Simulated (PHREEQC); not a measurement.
Part of a PHREEQC output (ion-association model, wateq4f.dat) (species under 1e-09 mol/kgw left out):

```
Initial solution 1.

-----------------------------Solution composition------------------------------

	Elements           Molality       Moles

	Cl                1.860e-02   1.860e-02
	Ni                9.300e-03   9.300e-03

----------------------------Description of solution----------------------------

                                       pH  =   6.079      Charge balance
                                       pe  =   4.000
                        Activity of water  =   1.000
                 Ionic strength (mol/kgw)  =   2.742e-02
                       Mass of water (kg)  =   1.000e+00
                 Total alkalinity (eq/kg)  =   1.745e-12
                       Temperature (°C)  =  25.00
                  Electrical balance (eq)  =   1.506e-10
 Percent error, 100*(Cat-|An|)/(Cat+|An|)  =   0.00
                               Iterations  =   4
                                  Total H  = 1.110124e+02
                                  Total O  = 5.550622e+01

----------------------------Distribution of species----------------------------

                                               Log       Log       Log    mole V
   Species          Molality    Activity  Molality  Activity     Gamma  cm³/mol

   H+              9.509e-07   8.345e-07    -6.022    -6.079    -0.057      0.00
   OH-             1.412e-08   1.199e-08    -7.850    -7.921    -0.071     (0)
   H2O             5.551e+01   9.995e-01     1.744    -0.000     0.000     18.07
Cl            1.860e-02
   Cl-             1.836e-02   1.560e-02    -1.736    -1.807    -0.071     (0)
   NiCl+           2.218e-04   1.895e-04    -3.654    -3.722    -0.068     (0)
   NiCl2           1.067e-05   1.074e-05    -4.972    -4.969     0.003     (0)
Ni            9.300e-03
   Ni+2            9.067e-03   4.835e-03    -2.043    -2.316    -0.273     (0)
   NiCl+           2.218e-04   1.895e-04    -3.654    -3.722    -0.068     (0)
   NiCl2           1.067e-05   1.074e-05    -4.972    -4.969     0.003     (0)
   NiOH+           9.354e-07   7.994e-07    -6.029    -6.097    -0.068     (0)

------------------------------Saturation indices-------------------------------

  Phase               SI** log IAP   log K(298 K,   1 atm)

  Bunsenite        -2.61      9.84   12.45  NiO
  H2(g)           -20.16    -23.31   -3.15  H2
  H2O(g)           -1.51     -0.00    1.51  H2O
  Ni(OH)2          -0.96      9.84   10.80  Ni(OH)2
  O2(g)           -42.87    -45.77   -2.89  O2

**For a gas, SI = log10(fugacity). Fugacity = pressure * phi / 1 atm.
  For ideal gases, phi = 1.
```

What share of the Ni does its main species hold, and what mean charge does dissolved Ni carry?

Ni+2 holds 97 % of the Ni; over all its species the charge per Ni is 1.97.

Precipitation was switched off in this run. Rows of some solids may be left out of the saturation table. The pe isn't typed and stays at its default of 4, so the indices of metals, sulfur and redox gases mean little.
